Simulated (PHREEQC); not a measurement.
Part of a PHREEQC output (ion-association model, phreeqc.dat) (species under 1e-09 mol/kgw left out):

```
Initial solution 1.

-----------------------------Solution composition------------------------------

	Elements           Molality       Moles

	Al                4.700e-05   4.700e-05
	Cl                9.341e-03   9.341e-03
	F                 1.100e-02   1.100e-02
	K                 9.200e-03   9.200e-03

----------------------------Description of solution----------------------------

                                       pH  =   2.607      Charge balance
                                       pe  =   4.000
    Specific Conductance (µS/cm,  25°C)  = 2295
                        Density (g/cm³)  =   0.99760
                               Volume (L)  =   1.00332
                        Activity of water  =   0.999
                 Ionic strength (mol/kgw)  =   1.193e-02
                       Mass of water (kg)  =   1.000e+00
                 Total alkalinity (eq/kg)  =  -1.100e-02
                       Temperature (°C)  =  25.00
                  Electrical balance (eq)  =  -3.398e-18
 Percent error, 100*(Cat-|An|)/(Cat+|An|)  =  -0.00
                               Iterations  =  16
                                  Total H  = 1.110234e+02
                                  Total O  = 5.550622e+01

----------------------------Distribution of species----------------------------

                                               Log       Log       Log    mole V
   Species          Molality    Activity  Molality  Activity     Gamma  cm³/mol

   H+              2.725e-03   2.473e-03    -2.565    -2.607    -0.042      0.00
   H2O             5.551e+01   9.995e-01     1.744    -0.000     0.000     18.07
Al            4.700e-05
   AlF3            2.317e-05   2.324e-05    -4.635    -4.634     0.001     (0)
   AlF4-           2.290e-05   2.050e-05    -4.640    -4.688    -0.048     (0)
   AlF2+           9.274e-07   8.329e-07    -6.033    -6.079    -0.047     (0)
   AlF+2           1.152e-09   7.499e-10    -8.938    -9.125    -0.187     (0)
Cl            9.341e-03
   Cl-             9.341e-03   8.343e-03    -2.030    -2.079    -0.049     18.15
F             1.100e-02
   HF              8.197e-03   8.220e-03    -2.086    -2.085     0.001     12.50
   F-              2.484e-03   2.216e-03    -2.605    -2.654    -0.049     -1.24
   HF2-            7.813e-05   6.990e-05    -4.107    -4.156    -0.048     22.13
   AlF3            2.317e-05   2.324e-05    -4.635    -4.634     0.001     (0)
   AlF4-           2.290e-05   2.050e-05    -4.640    -4.688    -0.048     (0)
   AlF2+           9.274e-07   8.329e-07    -6.033    -6.079    -0.047     (0)
   AlF+2           1.152e-09   7.499e-10    -8.938    -9.125    -0.187     (0)
K             9.200e-03
   K+              9.200e-03   8.213e-03    -2.036    -2.086    -0.049      9.08

------------------------------Saturation indices-------------------------------

  Phase               SI** log IAP   log K(298 K,   1 atm)

  Al(OH)3(a)      -16.45     -5.65   10.80  Al(OH)3
  Gibbsite        -13.76     -5.65    8.11  Al(OH)3
  H2(g)           -13.26    -16.36   -3.10  H2
  H2O(g)           -1.50     -0.00    1.50  H2O
  O2(g)           -56.76    -59.65   -2.89  O2
  Sylvite          -5.06     -4.16    0.90  KCl

**For a gas, SI = log10(fugacity). Fugacity = pressure * phi / 1 atm.
  For ideal gases, phi = 1.
```

Problem. What share of the F does its main species hold, and what mean charge does dissolved F carry?

Solution. HF holds 75 % of the F; over all its species the charge per F is -0.23.

This is a speciation only: nothing precipitates in the calculation. Complexes and solids missing from the database can't appear. Fluoro complexes past AlF4- and FeF3 are missing from the database. Rows of some solids may be left out of the saturation table. The pe isn't typed and stays at its default of 4, so the indices of metals, sulfur and redox gases mean little.
